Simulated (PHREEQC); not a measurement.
PHREEQC input (ion-association model, wateq4f.dat):

```
SOLUTION 1
  temp 25
  units mmol/kgw
  pH 7 charge
  N(5) 13
  Ag 13
  F 5.4
END
```

Output (species under 1e-12 mol/kgw left out):

```
Initial solution 1.

-----------------------------Solution composition------------------------------

	Elements           Molality       Moles

	Ag                1.300e-02   1.300e-02
	F                 5.400e-03   5.400e-03
	N(5)              1.300e-02   1.300e-02

----------------------------Description of solution----------------------------

                                       pH  =   2.800      Charge balance
                                       pe  =   4.000
                        Activity of water  =   0.999
                 Ionic strength (mol/kgw)  =   1.465e-02
                       Mass of water (kg)  =   1.000e+00
                 Total alkalinity (eq/kg)  =  -5.400e-03
                       Temperature (°C)  =  25.00
                  Electrical balance (eq)  =   1.959e-15
 Percent error, 100*(Cat-|An|)/(Cat+|An|)  =   0.00
                               Iterations  =   7
                                  Total H  = 1.110178e+02
                                  Total O  = 5.554522e+01

----------------------------Distribution of species----------------------------

                                               Log       Log       Log    mole V
   Species          Molality    Activity  Molality  Activity     Gamma  cm³/mol

   H+              1.760e-03   1.585e-03    -2.754    -2.800    -0.045      0.00
   OH-             7.151e-12   6.312e-12   -11.146   -11.200    -0.054     (0)
   H2O             5.551e+01   9.994e-01     1.744    -0.000     0.000     18.07
Ag            1.300e-02
   Ag+             1.289e-02   1.142e-02    -1.890    -1.942    -0.053     (0)
   AgNO3           6.648e-05   6.670e-05    -4.177    -4.176     0.001     (0)
   AgF             3.907e-05   3.920e-05    -4.408    -4.407     0.001     (0)
   AgOH            7.174e-12   7.199e-12   -11.144   -11.143     0.001     (0)
F             5.400e-03
   HF              3.551e-03   3.563e-03    -2.450    -2.448     0.001     (0)
   F-              1.698e-03   1.499e-03    -2.770    -2.824    -0.054     (0)
   AgF             3.907e-05   3.920e-05    -4.408    -4.407     0.001     (0)
   H2F2            3.297e-05   3.308e-05    -4.482    -4.480     0.001     (0)
   HF2-            2.321e-05   2.049e-05    -4.634    -4.689    -0.054     (0)
N(5)          1.300e-02
   NO3-            1.293e-02   1.139e-02    -1.888    -1.943    -0.055     (0)
   AgNO3           6.648e-05   6.670e-05    -4.177    -4.176     0.001     (0)

------------------------------Saturation indices-------------------------------

  Phase               SI** log IAP   log K(298 K,   1 atm)

  Ag2O            -10.87      1.71   12.58  Ag2O
  AgF:4H2O         -5.32     -4.77    0.55  AgF:4H2O
  AgMetal           7.57     -5.94  -13.51  Ag
  H2(g)           -13.60    -16.75   -3.15  H2
  H2O(g)           -1.51     -0.00    1.51  H2O
  O2(g)           -55.99    -58.88   -2.89  O2

**For a gas, SI = log10(fugacity). Fugacity = pressure * phi / 1 atm.
  For ideal gases, phi = 1.
```

Precipitation was switched off in this run. Rows of some solids may be left out of the saturation table. The pe isn't typed and stays at its default of 4, so the indices of metals, sulfur and redox gases mean little.
